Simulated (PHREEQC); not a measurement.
Predominance of As at 25 °C: total As 3e-05 mol/kgw, in an inert sodium salt; pH is set by adding NaOH or an inert acid, and the ionic strength runs from 0.010 to 0.15 mol/kgw over the map. No CO2 enters from the air. The second axis is pe, inside the stability field of water, with full redox equilibrium. Solids allowed: Arsenolite, As_native. Others were left out.  Each point names the form that holds most of the As.

Computed with PHREEQC (ion-association model, wateq4f.dat).

At pe = 3.5, how does the predominant form change with pH (grid from 1 to 13, step 1)?

H3AsO3 (aq) at pH 1 to 4; H2AsO4- at pH 5 to 7; HAsO4-2 at pH 8 to 11; AsO4-3 at pH 12 to 13.

At pe = 15.5, how does the predominant form change with pH (grid from 1 to 4, step 1)?

H3AsO4 (aq) at pH 1 to 2; H2AsO4- at pH 3 to 4.

Phases and species missing from the database can't appear, and slow reactions may keep a real system off this map.
